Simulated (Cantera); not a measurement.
A perfectly stirred reactor is fed with 81.3 % CH₄, 18.7 % H₂O, at 0.480 bar; it is held at 1623 K, and followed from long to short residence time.

Computed with Cantera and GRI-Mech 3.0 (53 species, 325 reactions). GRI-Mech 3.0 stops at C3 and has no aromatics, soot or wall deposition, so with more carbon than oxygen in the feed, carbon stays in small species such as C2H2 where larger ones or solid carbon would form.

x: mole fraction; the columns are a selection and need not sum to one.

```json
[
 {"τ (s)": "26", "x CH₄": "0.0351", "x H₂O": "0.0103", "x H₂O₂": "<1e-12", "x C₂H₄": "0.00460", "x HO₂": "<1e-12", "x CH₂": "1.09e-8", "x CH₂O": "___"},
 {"τ (s)": "3.3", "x CH₄": "0.0649", "x H₂O": "0.0479", "x H₂O₂": "<1e-12", "x C₂H₄": "0.00484", "x HO₂": "<1e-12", "x CH₂": "2.33e-8", "x CH₂O": "___"},
 {"τ (s)": "0.42", "x CH₄": "0.167", "x H₂O": "0.104", "x H₂O₂": "<1e-12", "x C₂H₄": "0.00492", "x HO₂": "<1e-12", "x CH₂": "4.64e-8", "x CH₂O": "___"},
 {"τ (s)": "0.054", "x CH₄": "0.405", "x H₂O": "0.144", "x H₂O₂": "<1e-12", "x C₂H₄": "0.00700", "x HO₂": "<1e-12", "x CH₂": "7.79e-8", "x CH₂O": "___"},
 {"τ (s)": "0.0069", "x CH₄": "0.677", "x H₂O": "0.175", "x H₂O₂": "<1e-12", "x C₂H₄": "0.0125", "x HO₂": "<1e-12", "x CH₂": "1.24e-7", "x CH₂O": "___"},
 {"τ (s)": "0.00087", "x CH₄": "0.798", "x H₂O": "0.186", "x H₂O₂": "<1e-12", "x C₂H₄": "0.00284", "x HO₂": "<1e-12", "x CH₂": "8.89e-8", "x CH₂O": "___"},
 {"τ (s)": "0.00011", "x CH₄": "0.812", "x H₂O": "0.187", "x H₂O₂": "<1e-12", "x C₂H₄": "5.54e-5", "x HO₂": "<1e-12", "x CH₂": "1.48e-8", "x CH₂O": "___"}
]
```

Problem. What belongs in the gaps?

Solution. 
- 26, x CH₂O: 1.96e-8
- 3.3, x CH₂O: 6.68e-8
- 0.42, x CH₂O: 3.35e-7
- 0.054, x CH₂O: 1.27e-6
- 0.0069, x CH₂O: 3.34e-6
- 0.00087, x CH₂O: 2.32e-6
- 0.00011, x CH₂O: 1.25e-7
